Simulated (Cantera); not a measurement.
An isothermal, constant-pressure homogeneous reactor starts with 0.402 % CH2O, 12.2 % O2, 87.4 % N2, equivalence ratio 0.033, at 1248 K and 900 Torr.

Model: GRI-Mech 3.0 (53 species, 325 reactions), integrated in Cantera.

x: mole fraction; the columns are a selection and need not sum to one.

```json
[
 {"t (s)": "0.000200", "x CH2O": "0.00398", "x O2": "0.122", "x CO2": "___", "x H2O2": "6.10e-6", "x CH2CO": "<1e-12", "x C2H4": "<1e-12"},
 {"t (s)": "0.000887", "x CH2O": "0.00269", "x O2": "0.121", "x CO2": "___", "x H2O2": "0.000131", "x CH2CO": "<1e-12", "x C2H4": "<1e-12"},
 {"t (s)": "0.00394", "x CH2O": "<1e-12", "x O2": "0.120", "x CO2": "___", "x H2O2": "1.44e-7", "x CH2CO": "<1e-12", "x C2H4": "<1e-12"},
 {"t (s)": "0.0175", "x CH2O": "<1e-12", "x O2": "0.118", "x CO2": "___", "x H2O2": "3.84e-8", "x CH2CO": "<1e-12", "x C2H4": "<1e-12"},
 {"t (s)": "0.0775", "x CH2O": "<1e-12", "x O2": "0.118", "x CO2": "0.00399", "x H2O2": "3.80e-9", "x CH2CO": "<1e-12", "x C2H4": "<1e-12"},
 {"t (s)": "0.344", "x CH2O": "<1e-12", "x O2": "0.118", "x CO2": "0.00402", "x H2O2": "2.89e-10", "x CH2CO": "<1e-12", "x C2H4": "<1e-12"},
 {"t (s)": "1.52", "x CH2O": "<1e-12", "x O2": "0.118", "x CO2": "0.00402", "x H2O2": "6.88e-11", "x CH2CO": "<1e-12", "x C2H4": "<1e-12"},
 {"t (s)": "6.76", "x CH2O": "<1e-12", "x O2": "0.118", "x CO2": "0.00402", "x H2O2": "5.50e-11", "x CH2CO": "<1e-12", "x C2H4": "<1e-12"},
 {"t (s)": "30.0", "x CH2O": "<1e-12", "x O2": "0.118", "x CO2": "0.00402", "x H2O2": "5.49e-11", "x CH2CO": "<1e-12", "x C2H4": "<1e-12"}
]
```

Q: Some entries are withheld; supply them.

A: 
- 0.000200, x CO2: 7.20e-9
- 0.000887, x CO2: 9.35e-6
- 0.00394, x CO2: 0.00102
- 0.0175, x CO2: 0.00355
